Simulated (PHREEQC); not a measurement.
0.21 mol of Pyrite (FeS2) reacts with 1 kg of water at 25 °C by the database's rate law, with log area -0.5 (m² per mol), exponents 0.67, 0.5 (O2) and -0.11 (H+). Oxygen alone is held at its pressure in air (log pO2 = -0.68). No CO2 enters from the air. Only these solids could form: Fe(OH)3(a).

All values are PHREEQC results (ion-association model, phreeqc.dat), not measurements.

```tsv
time (s)	pH	dissolved Fe (mol/kgw)	dissolved S (mol/kgw)	Fe(OH)3(a) (mol)
300	6.91	1.21e-8	2.41e-8	0
475	6.86	1.90e-8	3.81e-8	0
754	6.78	2.99e-8	5.98e-8	0
1190	6.69	4.65e-8	9.31e-8	0
1890	6.55	6.80e-8	1.45e-7	4.36e-9
3000	6.39	8.90e-8	2.24e-7	2.30e-8
4750	6.22	1.22e-7	3.43e-7	4.98e-8
7540	6.04	1.73e-7	5.26e-7	8.97e-8
11900	5.86	2.51e-7	7.99e-7	1.49e-7
18900	5.68	3.71e-7	1.22e-6	2.38e-7
30000	5.50	5.55e-7	1.86e-6	3.73e-7
47500	5.32	8.33e-7	2.82e-6	5.75e-7
75400	5.14	1.26e-6	4.28e-6	8.79e-7
119000	4.96	1.91e-6	6.47e-6	1.32e-6
189000	4.78	2.92e-6	9.83e-6	1.99e-6
300000	4.61	4.50e-6	1.49e-5	2.96e-6
```

Fe(OH)3(a) from time = 1890 s (pH 6.55).

Species that the database lacks are ignored.
